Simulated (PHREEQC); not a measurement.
Copper plating or etch bath: speciation

Make-up at 25 °C: 0.019 mol/kgw Cu(BF4)2 and 0.0085 mol/kgw H3BO3. Closed to the air; pH follows from the charge balance.

Model: ion-association model, wateq4f.dat, run in PHREEQC.

Task: Give the saturation index SI = log(IAP/K) of Tenorite (CuO), Cu(OH)2 (Cu(OH)2), CuF2:2H2O (CuF2:2H2O), before anything precipitates. Which could form?

Result: Tenorite -4.19; Cu(OH)2 -5.21; CuF2:2H2O -3.28. All of them are undersaturated. (pH 2.75.)

Real BF4- forms and hydrolyses slowly; the run takes it at equilibrium.

A positive SI says that a solid can form, not how fast.
